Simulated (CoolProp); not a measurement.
The fluid at 293.15 K and 1.88 MPa is throttled through a valve to 0.524 MPa with no heat exchange. The same conditions are run with several fluids, on thermodynamics alone (safety and materials aside).

Values from CoolProp's reference Helmholtz-energy equation of state of each fluid (acetone: Lemmon 2006; n-hexane: Thol 2019; R245ca: Zhou 2016; tetrahydrofuran: Fiedler 2023; cyclohexane: Zhou 2014).

```
fluid            temperature change (K)  final density (kg/m³)
---------------  ----------------------  ---------------------
acetone                            +0.5                    790
n-hexane                           +0.6                    659
R245ca                             +0.3                   1400
tetrahydrofuran                    +0.6                    887
cyclohexane                        +0.6                    778
```
